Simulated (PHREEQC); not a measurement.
## Alkaline etch or developer: an equilibrium model

Consider water at 90 °C with 0.0018 mol/kgw NH3, 0.048 mol/kgw NaAlO2 and 0.0041 mol/kgw Na2CO3. Closed to the air; pH follows from the charge balance.

All values are PHREEQC results (ion-association model, wateq4f.dat), not measurements.

Q: Give the saturation index SI = log(IAP/K) of Gibbsite (Al(OH)3), Nahcolite (NaHCO3), before anything precipitates. Which could form?

A: Gibbsite +1.29; Nahcolite -4.35. Supersaturated: Gibbsite. (pH 9.41.)

Away from 25 °C the constants follow the database's enthalpies or fits; those with neither stay at their 25 °C values.

A positive SI says that a solid can form, not how fast.
